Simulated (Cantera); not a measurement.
Mixture: 12.8 % C₂H₄, 18.3 % O₂, 68.8 % N₂, at 7.60 bar, adiabatic and at constant pressure. Ignition delay is the time to a rise of 400 K.

Cantera simulation using GRI-Mech 3.0 (53 species, 325 reactions); the numbers are that mechanism's predictions, not measurements. GRI-Mech 3.0 was tuned for natural gas; its chemistry of ethylene as a main component is partial and can be far from experiment.

Task: Predict: delay at 1200 K; delay at 1250 K; delay at 1300 K; delay at 1350 K; delay at 1400 K; delay at 1450 K; apparent activation energy between 1350 and 1450 K.

Result: 
* **delay at 1200 K**: 0.900 ms
* **delay at 1250 K**: 0.258 ms
* **delay at 1300 K**: 85.6 µs
* **delay at 1350 K**: 32.7 µs
* **delay at 1400 K**: 15.0 µs
* **delay at 1450 K**: 8.50 µs
* **apparent activation energy between 1350 and 1450 K**: 220 kJ/mol
